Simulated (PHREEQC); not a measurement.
Part of a PHREEQC output (ion-association model, phreeqc.dat) (species under 1e-09 mol/kgw left out):

```
Initial solution 1.

-----------------------------Solution composition------------------------------

	Elements           Molality       Moles

	Cl                3.300e-04   3.300e-04
	Cu(2)             3.900e-02   3.900e-02
	K                 3.300e-04   3.300e-04
	S(6)              1.990e-01   1.990e-01

----------------------------Description of solution----------------------------

                                       pH  =   0.880      Charge balance
                                       pe  =   4.000
    Specific Conductance (µS/cm,  25°C)  = 55424
                        Density (g/cm³)  =   1.01260
                               Volume (L)  =   1.00923
                        Activity of water  =   0.993
                 Ionic strength (mol/kgw)  =   2.803e-01
                       Mass of water (kg)  =   1.000e+00
                 Total alkalinity (eq/kg)  =  -3.200e-01
                       Temperature (°C)  =  25.00
                  Electrical balance (eq)  =  -6.939e-16
 Percent error, 100*(Cat-|An|)/(Cat+|An|)  =  -0.00
                               Iterations  =  11
                                  Total H  = 1.113324e+02
                                  Total O  = 5.630222e+01

----------------------------Distribution of species----------------------------

                                               Log       Log       Log    mole V
   Species          Molality    Activity  Molality  Activity     Gamma  cm³/mol

   H+              1.678e-01   1.317e-01    -0.775    -0.880    -0.105      0.00
   H2O             5.551e+01   9.933e-01     1.744    -0.003     0.000     18.07
Cl            3.300e-04
   Cl-             3.233e-04   2.233e-04    -3.490    -3.651    -0.161     18.53
   CuCl+           6.697e-06   4.641e-06    -5.174    -5.333    -0.159      1.28
Cu(2)         3.900e-02
   Cu+2            2.608e-02   7.723e-03    -1.584    -2.112    -0.529    -25.65
   CuSO4           1.291e-02   1.377e-02    -1.889    -1.861     0.028     13.09
   CuCl+           6.697e-06   4.641e-06    -5.174    -5.333    -0.159      1.28
K             3.300e-04
   K+              3.119e-04   2.140e-04    -3.506    -3.670    -0.164      9.41
   KSO4-           1.810e-05   1.313e-05    -4.742    -4.882    -0.139     34.57
S(6)          1.990e-01
   HSO4-           1.522e-01   1.119e-01    -0.818    -0.951    -0.134     40.72
   SO4-2           3.390e-02   8.735e-03    -1.470    -2.059    -0.589     16.39
   CuSO4           1.291e-02   1.377e-02    -1.889    -1.861     0.028     13.09
   KSO4-           1.810e-05   1.313e-05    -4.742    -4.882    -0.139     34.57

------------------------------Saturation indices-------------------------------

  Phase               SI** log IAP   log K(298 K,   1 atm)

  H2(g)            -9.81    -12.91   -3.10  H2
  H2O(g)           -1.51     -0.00    1.50  H2O
  O2(g)           -63.67    -66.56   -2.89  O2
  Sylvite          -8.22     -7.32    0.90  KCl

**For a gas, SI = log10(fugacity). Fugacity = pressure * phi / 1 atm.
  For ideal gases, phi = 1.
```

Problem. What share of the Cl does its main species hold, and what mean charge does dissolved Cl carry?

Solution. Cl- holds 98 % of the Cl; over all its species the charge per Cl is -0.96.

This is a speciation only: nothing precipitates in the calculation. Rows of some solids may be left out of the saturation table. The pe isn't typed and stays at its default of 4, so the indices of metals, sulfur and redox gases mean little.
